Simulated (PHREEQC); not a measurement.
PHREEQC input (ion-association model, wateq4f.dat):

```
SOLUTION 1
  temp 20
  units mol/kgw
  pH 7 charge
  C(4) 8.6e-05
  Na 8.6e-05
  Cl 0.000142
  Fe(2) 7.1e-05
END
```

Output (species under 1e-12 mol/kgw left out):

```
Initial solution 1.

-----------------------------Solution composition------------------------------

	Elements           Molality       Moles

	C(4)              8.600e-05   8.600e-05
	Cl                1.420e-04   1.420e-04
	Fe(2)             7.100e-05   7.100e-05
	Na                8.600e-05   8.600e-05

----------------------------Description of solution----------------------------

                                       pH  =   7.908      Charge balance
                                       pe  =   4.000
                        Activity of water  =   1.000
                 Ionic strength (mol/kgw)  =   2.947e-04
                       Mass of water (kg)  =   1.000e+00
                 Total alkalinity (eq/kg)  =   8.600e-05
                       Total CO2 (mol/kg)  =   8.600e-05
                       Temperature (°C)  =  20.00
                  Electrical balance (eq)  =  -2.626e-20
 Percent error, 100*(Cat-|An|)/(Cat+|An|)  =  -0.00
                               Iterations  =   7
                                  Total H  = 1.110125e+02
                                  Total O  = 5.550647e+01

----------------------------Distribution of species----------------------------

                                               Log       Log       Log    mole V
   Species          Molality    Activity  Molality  Activity     Gamma  cm³/mol

   OH-             5.601e-07   5.493e-07    -6.252    -6.260    -0.009     (0)
   H+              1.260e-08   1.236e-08    -7.900    -7.908    -0.008      0.00
   H2O             5.551e+01   1.000e+00     1.744    -0.000     0.000     18.05
C(4)          8.600e-05
   HCO3-           8.235e-05   8.077e-05    -4.084    -4.093    -0.008     (0)
   CO2             2.405e-06   2.405e-06    -5.619    -5.619     0.000     (0)
   FeHCO3+         5.252e-07   5.151e-07    -6.280    -6.288    -0.008     (0)
   FeCO3           4.210e-07   4.210e-07    -6.376    -6.376     0.000     (0)
   CO3-2           2.974e-07   2.752e-07    -6.527    -6.560    -0.034     (0)
   NaHCO3          3.830e-09   3.830e-09    -8.417    -8.417     0.000     (0)
   NaCO3-          3.409e-10   3.344e-10    -9.467    -9.476    -0.008     (0)
Cl            1.420e-04
   Cl-             1.420e-04   1.392e-04    -3.848    -3.856    -0.009     (0)
   FeCl+           1.250e-08   1.226e-08    -7.903    -7.912    -0.008     (0)
Fe(2)         7.100e-05
   Fe+2            6.890e-05   6.377e-05    -4.162    -4.195    -0.034     (0)
   FeOH+           1.138e-06   1.116e-06    -5.944    -5.952    -0.008     (0)
   FeHCO3+         5.252e-07   5.151e-07    -6.280    -6.288    -0.008     (0)
   FeCO3           4.210e-07   4.210e-07    -6.376    -6.376     0.000     (0)
   FeCl+           1.250e-08   1.226e-08    -7.903    -7.912    -0.008     (0)
   Fe(OH)2         4.937e-10   4.937e-10    -9.307    -9.307     0.000     (0)
   Fe(OH)3-        1.439e-12   1.412e-12   -11.842   -11.850    -0.008     (0)
Na            8.600e-05
   Na+             8.600e-05   8.434e-05    -4.066    -4.074    -0.008     (0)
   NaHCO3          3.830e-09   3.830e-09    -8.417    -8.417     0.000     (0)
   NaCO3-          3.409e-10   3.344e-10    -9.467    -9.476    -0.008     (0)

------------------------------Saturation indices-------------------------------

  Phase               SI** log IAP   log K(293 K,   1 atm)

  CO2(g)           -4.21     -5.62   -1.41  CO2
  H2(g)           -23.82    -26.94   -3.13  H2
  H2O(g)           -1.64     -0.00    1.64  H2O
  Halite           -9.50     -7.93    1.57  NaCl
  Nahcolite        -7.57     -8.17   -0.59  NaHCO3
  Natron          -13.20    -14.71   -1.51  Na2CO3:10H2O
  O2(g)           -37.28    -40.13   -2.85  O2
  Siderite          0.10    -10.76  -10.86  FeCO3
  Siderite(d)(3)   -0.31    -10.76  -10.45  FeCO3
  Thermonatrite   -14.87    -14.71    0.16  Na2CO3:H2O
  Trona           -22.31    -22.88   -0.57  NaHCO3:Na2CO3:2H2O

**For a gas, SI = log10(fugacity). Fugacity = pressure * phi / 1 atm.
  For ideal gases, phi = 1.
```

This is a speciation only: nothing precipitates in the calculation. Saturation is exceeded, for instance for Siderite; the values hold only as long as no solid forms. Rows of some solids may be left out of the saturation table. The pe isn't typed and stays at its default of 4, so the indices of metals, sulfur and redox gases mean little.
